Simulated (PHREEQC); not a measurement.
PHREEQC input (ion-association model, phreeqc.dat):

```
SOLUTION 1
  temp 17
  units mol/kgw
  pH 7 charge
  F 0.53072
  N(-3) 0.16024
  Si 0.00012
END
```

Output:

```
Initial solution 1.

-----------------------------Solution composition------------------------------

	Elements           Molality       Moles

	F                 5.307e-01   5.307e-01
	N(-3)             1.602e-01   1.602e-01
	Si                1.200e-04   1.200e-04

----------------------------Description of solution----------------------------

                                       pH  =   2.422      Charge balance
                                       pe  =   4.000
    Specific Conductance (µS/cm,  17°C)  = 11968
                        Density (g/cm³)  =   1.00407
                               Volume (L)  =   1.00924
                        Activity of water  =   0.990
                 Ionic strength (mol/kgw)  =   1.651e-01
                       Mass of water (kg)  =   1.000e+00
                 Total alkalinity (eq/kg)  =  -3.705e-01
                       Temperature (°C)  =  17.00
                  Electrical balance (eq)  =   3.207e-12
 Percent error, 100*(Cat-|An|)/(Cat+|An|)  =   0.00
                               Iterations  =  10
                                  Total H  = 1.120234e+02
                                  Total O  = 5.550622e+01

----------------------------Distribution of species----------------------------

                                               Log       Log       Log    mole V
   Species          Molality    Activity  Molality  Activity     Gamma  cm³/mol

   H+              4.694e-03   3.788e-03    -2.328    -2.422    -0.093      0.00
   OH-             1.931e-12   1.401e-12   -11.714   -11.854    -0.140     -3.99
   H2O             5.551e+01   9.896e-01     1.744    -0.005     0.000     18.04
F             5.307e-01
   HF              2.827e-01   2.937e-01    -0.549    -0.532     0.017     12.09
   HF2-            8.257e-02   6.257e-02    -1.083    -1.204    -0.120     21.95
   F-              8.212e-02   5.956e-02    -1.086    -1.225    -0.140     -1.12
   SiF6-2          1.200e-04   3.871e-05    -3.921    -4.412    -0.491     43.28
H(0)          2.123e-16
   H2              1.061e-16   1.103e-16   -15.974   -15.958     0.017     28.62
N(-3)         1.602e-01
   NH4+            1.602e-01   1.125e-01    -0.795    -0.949    -0.153     17.93
   NH3             9.114e-09   9.467e-09    -8.040    -8.024     0.017     24.02
O(0)          0.000e+00
   O2              0.000e+00   0.000e+00   -63.143   -63.127     0.017     29.71
Si            1.200e-04
   SiF6-2          1.200e-04   3.871e-05    -3.921    -4.412    -0.491     43.28
   H4SiO4          1.206e-18   1.252e-18   -17.919   -17.902     0.017     52.83
   H3SiO4-         4.944e-26   3.636e-26   -25.306   -25.439    -0.133     28.05
   H2SiO4-2        1.131e-36   3.780e-37   -35.946   -36.422    -0.476     (0)

------------------------------Saturation indices-------------------------------

  Phase               SI** log IAP   log K(290 K,   1 atm)

  Chalcedony      -14.25    -17.89   -3.65  SiO2
  H2(g)           -12.88    -15.96   -3.08  H2
  H2O(g)           -1.72     -0.00    1.71  H2O
  NH3(g)           -9.99     -8.02    1.97  NH3
  O2(g)           -60.30    -63.13   -2.83  O2
  Quartz          -13.79    -17.89   -4.10  SiO2
  SiO2(a)         -15.11    -17.89   -2.78  SiO2

**For a gas, SI = log10(fugacity). Fugacity = pressure * phi / 1 atm.
  For ideal gases, phi = 1.
```

This is a speciation only: nothing precipitates in the calculation. SiF6-2 is the database's only silicon fluoride. Rows of some solids may be left out of the saturation table. The pe isn't typed and stays at its default of 4, so the indices of metals, sulfur and redox gases mean little. The printed conductance leaves out ions that have no diffusion coefficient in the database. Solids whose constants lack an enthalpy keep their 25 °C log K in the table.
